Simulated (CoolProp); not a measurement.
A simple Rankine cycle with CF3OCH3 (HFE-143m): condensing at 315.15 K, boiler at 2.45 MPa, turbine inlet 362.9 K, turbine efficiency 0.75, pump efficiency 0.8, no recuperator. Each further row changes one setting.

The numbers come from the reference Helmholtz-energy equation of state, Akasaka 2012 in CoolProp.

| case | thermal efficiency (%) | net work (kJ/kg) | heat in (kJ/kg) | turbine exit temperature (K) | volume ratio over the turbine |
|---|---|---|---|---|---|
| as stated | 7.1 | 13.0 | 184 | 322.5 | 3.13 |
| turbine inlet 382.9 K | 7.3 | 15.6 | 215 | 347.1 | 2.92 |
| condensing temperature 307.15 K | 8.3 | 16.2 | 196 | 315.7 | 3.93 |
| boiler pressure 1.72 MPa | 5.0 | 10.1 | 202 | 341.1 | 1.97 |
| turbine efficiency 0.65 | 6.0 | 11.0 | 184 | 324.2 | 3.17 |
